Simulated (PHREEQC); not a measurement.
Consider water at 25 °C with 0.0109 mol NaAlO2 per kg of water. It is in equilibrium with CO2 at log p = -3.4 (atm). Otherwise closed; pH follows from the charge balance.

Model: ion-association model, phreeqc.dat, run in PHREEQC.

Task: Give the saturation index SI = log(IAP/K) of Al(OH)3(a) (Al(OH)3), Gibbsite (Al(OH)3), before anything precipitates. Which could form?

Result: Al(OH)3(a) +2.33; Gibbsite +5.02. Supersaturated: Al(OH)3(a), Gibbsite. (pH 7.52.)
